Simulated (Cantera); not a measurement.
## Adiabatic ignition

An adiabatic, constant-volume homogeneous reactor starts with CH4 : C2H6 : O2 : N2 = 1 : 0.031 : 1.92 : 7.21 (molar parts), equivalence ratio 1.1, at 1075 K and 54000 Pa.

Detailed kinetics in Cantera: GRI-Mech 3.0 (53 species, 325 reactions).

```tsv
t (s)	T (K)	P (bar)	x CH4	x C2H6	x O2	x CH2O	x H2O	x H2O2	x HO2
3.00e-6	1075	0.540	0.0984	0.00305	0.189	<1e-12	<1e-12	<1e-12	9.81e-11
8.02e-6	1075	0.540	0.0984	0.00305	0.189	<1e-12	<1e-12	<1e-12	2.63e-10
2.14e-5	1075	0.540	0.0984	0.00305	0.189	6.48e-12	7.11e-12	<1e-12	7.05e-10
5.73e-5	1075	0.540	0.0984	0.00305	0.189	4.66e-11	5.11e-11	5.11e-12	1.90e-9
0.000153	1075	0.540	0.0984	0.00305	0.189	3.34e-10	3.66e-10	3.69e-11	5.24e-9
0.000410	1075	0.540	0.0984	0.00305	0.189	2.39e-9	2.64e-9	2.70e-10	1.51e-8
0.00110	1075	0.540	0.0984	0.00305	0.189	1.71e-8	1.93e-8	2.03e-9	4.73e-8
0.00293	1075	0.540	0.0984	0.00305	0.189	1.26e-7	1.51e-7	1.56e-8	1.67e-7
0.00783	1075	0.540	0.0984	0.00305	0.189	1.13e-6	1.53e-6	1.10e-7	6.18e-7
0.0209	1075	0.540	0.0984	0.00304	0.189	1.61e-5	2.33e-5	4.73e-7	1.55e-6
0.0560	1076	0.541	0.0982	0.00302	0.189	0.000110	0.000172	8.99e-7	2.33e-6
0.150	1088	0.547	0.0967	0.00291	0.187	0.000797	0.00169	5.82e-6	8.25e-6
0.400	2766	1.47	<1e-12	<1e-12	0.0114	6.95e-10	0.159	2.43e-7	4.17e-6
```
x: mole fraction; the columns are a selection and need not sum to one.

| Item | Result |
|---|---|
| time of steepest temperature rise | 0.192 s |
| temperature at 0.400 s | 2766 K |
| equilibrium temperature | 2766 K |
| x(CH4) at 0.400 s | <1e-12 (gas-phase equilibrium <1e-12) |
| x(C2H6) at 0.400 s | <1e-12 (gas-phase equilibrium <1e-12) |
| x(O2) at 0.400 s | 0.0114 (gas-phase equilibrium 0.0114) |
